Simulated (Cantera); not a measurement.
What does this Cantera script print?

```python
import numpy as np
import cantera as ct

gas = ct.Solution("gri30.yaml")
gas.TP = 300, 101325
flame = ct.CounterflowDiffusionFlame(gas, width=0.02)
flame.fuel_inlet.X, flame.fuel_inlet.T = {'C2H6': 1, 'N2': 0.81}, 575
flame.oxidizer_inlet.X, flame.oxidizer_inlet.T = {'O2': 0.2, 'N2': 0.8}, 500
flame.set_refine_criteria(ratio=3, slope=0.12, curve=0.24, prune=0.03)
show = ['OH', 'H', 'NO', 'CO', 'C2H2']

rows = []
print(f"{'mdot':>8s}{'a_max':>10s}{'a_mean':>10s}{'Tmax/K':>9s}" + "".join(f"{s:>11s}" for s in show) + "   (peak mole fractions)")
for i, mdot in enumerate([0.25, 0.32, 0.42, 0.53, 0.68, 0.87, 1.1, 1.4, 1.8, 2.4]):  # kg/m2/s on the oxidiser side
    flame.oxidizer_inlet.mdot, flame.fuel_inlet.mdot = mdot, 1.1 * mdot
    flame.solve(loglevel=0, auto=(i == 0))
    if flame.T.max() < max(575, 500) + 100:
        print(f"{mdot:8.3g}  no burning solution found from the previous one")
        break
    dT = np.abs(np.gradient(flame.T, flame.grid))
    rows.append([flame.strain_rate("max"), flame.strain_rate("mean"), flame.T.max(),
                 *(flame.X[gas.species_index(s)].max() for s in show), max(dT[0], dT[-1]) / dT.max()])
    print(f"{mdot:8.3g}{rows[-1][0]:10.1f}{rows[-1][1]:10.1f}{rows[-1][2]:9.1f}" + "".join(f"{x:11.3e}" for x in rows[-1][3:-1]))
```

Output:

```
    mdot     a_max    a_mean   Tmax/K         OH          H         NO         CO       C2H2   (peak mole fractions)
    0.25     202.9      40.1   2013.6  6.501e-03  4.012e-03  2.252e-04  5.380e-02  3.279e-02
    0.32     253.3      51.3   1998.5  6.476e-03  4.215e-03  2.145e-04  5.376e-02  3.155e-02
    0.42     324.3      67.3   1982.1  6.434e-03  4.427e-03  2.010e-04  5.368e-02  3.009e-02
    0.53     400.5      84.9   1968.2  6.381e-03  4.600e-03  1.883e-04  5.368e-02  2.885e-02
    0.68     502.9     109.0   1955.2  6.333e-03  4.783e-03  1.747e-04  5.383e-02  2.757e-02
    0.87     629.0     139.4   1939.4  6.218e-03  4.930e-03  1.585e-04  5.396e-02  2.613e-02
     1.1     778.6     176.3   1924.2  6.087e-03  5.048e-03  1.421e-04  5.425e-02  2.466e-02
     1.4     969.7     224.3   1907.1  5.914e-03  5.137e-03  1.238e-04  5.473e-02  2.301e-02
     1.8    1218.7     288.4   1886.6  5.668e-03  5.166e-03  1.034e-04  5.545e-02  2.103e-02
     2.4    1582.7     384.5   1858.8  5.287e-03  5.098e-03  7.875e-05  5.664e-02  1.840e-02
```

Model: GRI-Mech 3.0 (53 species, 325 reactions), integrated in Cantera. GRI-Mech 3.0 has no aromatics or soot, which form on the fuel side of real flames. The maximum strain rate includes the flame's own expansion and is several times the mean.
